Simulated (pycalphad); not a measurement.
Source of the numbers: pycalphad with the COST 507 light-alloy database (1999); pressure 1 atm. The data set is of 1999 and partly superseded. Amounts are mole fractions of atoms.

### Question
Give the equilibrium state of Mg-3.263Si-32.05Cu (wt.%) at 500 K.

### Answer
CUMG2, fraction 0.461, with no Si, 56.7 Cu wt.%; hcp, fraction 0.433, with <0.01 Si, <0.01 Cu wt.%; MG2SI, fraction 0.106, with 36.6 Si, no Cu wt.%.

### Question
Give the equilibrium state of Mg-3.263Si-32.05Cu (wt.%) at 850 K.

### Answer
liquid, fraction 0.986, with 2.9 Si, 32.4 Cu wt.%; MG2SI, fraction 0.014, with 36.6 Si, no Cu wt.%.

Database names, with the compositions (at.%) that they take in these runs: MG2SI: Mg 67 Si 33; CUMG2: Mg 67 Cu 33. An entry "none" or "no" means that the model of the phase leaves that element out.
